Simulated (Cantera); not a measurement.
# Reactions in the system Cl-H-Li-N

Cantera with NASA thermochemical tables; ideal gases at 1 bar, condensed phases pure. Values are per mole of reaction as written; species without (g) are pure solids or liquids, kept so even where they would boil at 1 bar.

6 LiCl(g) + 8 NH₃(g) → N₂(g) + 6 NH₄Cl + 6 Li

```json
[
 {"T (K)": "300", "ΔH° (kJ)": "-345.1", "ΔS° (J/K)": "-1882.2", "ΔG° (kJ)": "219.5", "log10 K": "-38.22", "condensed phases": "NH₄Cl(s), Li(s)"},
 {"T (K)": "425", "ΔH° (kJ)": "-312.1", "ΔS° (J/K)": "-1791.0", "ΔG° (kJ)": "449.1", "log10 K": "-55.20", "condensed phases": "NH₄Cl(s), Li(s)"},
 {"T (K)": "475", "ΔH° (kJ)": "-256.2", "ΔS° (J/K)": "-1667.9", "ΔG° (kJ)": "536.1", "log10 K": "-58.95", "condensed phases": "NH₄Cl(s), Li(l)"},
 {"T (K)": "525", "ΔH° (kJ)": "-246.0", "ΔS° (J/K)": "-1647.5", "ΔG° (kJ)": "619.0", "log10 K": "-61.58", "condensed phases": "NH₄Cl(s), Li(l)"},
 {"T (K)": "575", "ΔH° (kJ)": "-235.0", "ΔS° (J/K)": "-1627.5", "ΔG° (kJ)": "700.8", "log10 K": "-63.66", "condensed phases": "NH₄Cl(s), Li(l)"},
 {"T (K)": "625", "ΔH° (kJ)": "-223.1", "ΔS° (J/K)": "-1607.8", "ΔG° (kJ)": "781.7", "log10 K": "-65.33", "condensed phases": "NH₄Cl(s), Li(l)"},
 {"T (K)": "675", "ΔH° (kJ)": "-210.3", "ΔS° (J/K)": "-1588.0", "ΔG° (kJ)": "861.6", "log10 K": "-66.67", "condensed phases": "NH₄Cl(s), Li(l)"},
 {"T (K)": "725", "ΔH° (kJ)": "-196.5", "ΔS° (J/K)": "-1568.3", "ΔG° (kJ)": "940.5", "log10 K": "-67.76", "condensed phases": "NH₄Cl(s), Li(l)"},
 {"T (K)": "775", "ΔH° (kJ)": "-181.7", "ΔS° (J/K)": "-1548.5", "ΔG° (kJ)": "1018.4", "log10 K": "-68.64", "condensed phases": "NH₄Cl(s), Li(l)"}
]
```

6 Li(g) + N₂(g) + 6 NH₄Cl → 8 NH₃(g) + 6 LiCl(g)

```json
[
 {"T (K)": "300", "ΔH° (kJ)": "-610.6", "ΔS° (J/K)": "1224.4", "ΔG° (kJ)": "-977.9", "log10 K": "170.27"},
 {"T (K)": "425", "ΔH° (kJ)": "-639.4", "ΔS° (J/K)": "1144.9", "ΔG° (kJ)": "-1126.0", "log10 K": "138.39"},
 {"T (K)": "475", "ΔH° (kJ)": "-674.7", "ΔS° (J/K)": "1067.2", "ΔG° (kJ)": "-1181.6", "log10 K": "129.94"},
 {"T (K)": "525", "ΔH° (kJ)": "-682.1", "ΔS° (J/K)": "1052.4", "ΔG° (kJ)": "-1234.6", "log10 K": "122.83"},
 {"T (K)": "575", "ΔH° (kJ)": "-690.4", "ΔS° (J/K)": "1037.4", "ΔG° (kJ)": "-1286.8", "log10 K": "116.90"},
 {"T (K)": "625", "ΔH° (kJ)": "-699.6", "ΔS° (J/K)": "1022.0", "ΔG° (kJ)": "-1338.3", "log10 K": "111.85"},
 {"T (K)": "675", "ΔH° (kJ)": "-709.8", "ΔS° (J/K)": "1006.2", "ΔG° (kJ)": "-1389.0", "log10 K": "107.49"},
 {"T (K)": "725", "ΔH° (kJ)": "-721.1", "ΔS° (J/K)": "990.2", "ΔG° (kJ)": "-1439.0", "log10 K": "103.67"},
 {"T (K)": "775", "ΔH° (kJ)": "-733.4", "ΔS° (J/K)": "973.7", "ΔG° (kJ)": "-1488.0", "log10 K": "100.29"}
]
```
